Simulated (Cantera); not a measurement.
An adiabatic, constant-pressure homogeneous reactor starts with C₂H₄ : O₂ : N₂ = 1 : 1.36 : 5.13 (molar parts), at 1475 K and 7.50 bar.

Detailed kinetics in Cantera: GRI-Mech 3.0 (53 species, 325 reactions). GRI-Mech 3.0 was tuned for natural gas; its chemistry of ethylene as a main component is partial and can be far from experiment.

Task: Predict: time of steepest temperature rise; temperature at 5.00 s; equilibrium temperature; x(O₂) at 5.00 s; x(O) at 5.00 s; x(OH) at 5.00 s.

Result: 
| Item | Result |
|---|---|
| time of steepest temperature rise | 6.99 µs |
| temperature at 5.00 s | 2731 K |
| equilibrium temperature | 2731 K |
| x(O₂) at 5.00 s | 6.91e-6 (gas-phase equilibrium 6.91e-6) |
| x(O) at 5.00 s | 3.97e-5 (gas-phase equilibrium 3.97e-5) |
| x(OH) at 5.00 s | 0.00103 (gas-phase equilibrium 0.00103) |
